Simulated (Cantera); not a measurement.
A Cantera script and its output.

```python
import numpy as np
import cantera as ct

gas = ct.Solution("gri30.yaml")
gas.TPX = 1650, 1600000, {'CH4': 1, 'CO2': 3.6, 'N2': 0.037}
reactor = ct.IdealGasConstPressureReactor(gas, energy="off", clone=False)
net = ct.ReactorNet([reactor])
net.rtol, net.atol = 1e-08, 1e-18
show = ['CH4', 'CO2', 'H', 'H2O2', 'CH3', 'O']
times = np.geomspace(2e-06, 80, 11)

steps = ct.SolutionArray(gas, extra=["t"])
rows = []
print(f"{'t/s':>10s}{'T/K':>9s}{'P/Pa':>11s}" + "".join(f"{s:>11s}" for s in show))
for t in times:
    while net.time < t:
        t_next = net.step()
        steps.append(gas.state, t=t_next)
    rows.append([np.interp(t, steps.t, y) for y in (steps.T, steps.P, *steps(*show).X.T)])
    print(f"{t:10.3e}{rows[-1][0]:9.1f}{rows[-1][1]:11.4g}" + "".join(f"{x:11.3e}" for x in rows[-1][2:]))
rate = np.gradient(steps.T, steps.t)
print("integrator steps:", len(steps.t))
if steps.T.max() > steps.T[0] + 200:
    print(f"time of steepest temperature rise: {steps.t[rate.argmax()]:.4e} s")
gas.TPX = 1650, 1600000, {'CH4': 1, 'CO2': 3.6, 'N2': 0.037}
gas.equilibrate("TP")
print(f"equilibrium (TP): T = {gas.T:.1f} K  " + "  ".join(f"{s} {gas[s].X[0]:.3e}" for s in show))
```

It prints:

```
       t/s      T/K       P/Pa        CH4        CO2          H       H2O2        CH3          O
 2.000e-06   1650.0    1.6e+06  2.156e-01  7.763e-01  1.168e-07  5.118e-16  4.609e-05  3.948e-13
 1.151e-05   1650.0    1.6e+06  2.153e-01  7.763e-01  1.452e-07  5.652e-16  1.445e-04  5.077e-13
 6.629e-05   1650.0    1.6e+06  2.138e-01  7.761e-01  2.339e-07  9.809e-16  2.086e-04  7.073e-13
 3.816e-04   1650.0    1.6e+06  2.027e-01  7.714e-01  9.744e-07  1.034e-14  2.955e-04  2.472e-12
 2.197e-03   1650.0    1.6e+06  1.553e-01  7.201e-01  3.003e-06  1.544e-13  1.970e-04  5.229e-12
 1.265e-02   1650.0    1.6e+06  5.857e-02  5.205e-01  3.726e-06  2.194e-12  9.881e-05  9.093e-12
 7.282e-02   1650.0    1.6e+06  1.644e-02  3.449e-01  5.802e-06  3.585e-12  3.134e-05  1.224e-11
 4.192e-01   1650.0    1.6e+06  9.149e-03  2.422e-01  7.356e-06  1.649e-12  1.296e-05  2.303e-11
 2.414e+00   1650.0    1.6e+06  2.377e-04  2.146e-01  7.965e-06  1.362e-12  3.113e-07  2.722e-11
 1.390e+01   1650.0    1.6e+06  1.053e-06  2.141e-01  8.045e-06  1.383e-12  1.390e-09  2.762e-11
 8.000e+01   1650.0    1.6e+06  1.053e-06  2.141e-01  8.045e-06  1.383e-12  1.390e-09  2.762e-11
integrator steps: 2610
equilibrium (TP): T = 1650.0 K  CH4 1.095e-06  CO2 2.141e-01  H 8.045e-06  H2O2 1.383e-12  CH3 1.445e-09  O 2.762e-11
```

Cantera simulation using GRI-Mech 3.0 (53 species, 325 reactions); the numbers are that mechanism's predictions, not measurements. The pressure lies above the range GRI-Mech 3.0 was tuned for (to about 10 atm).
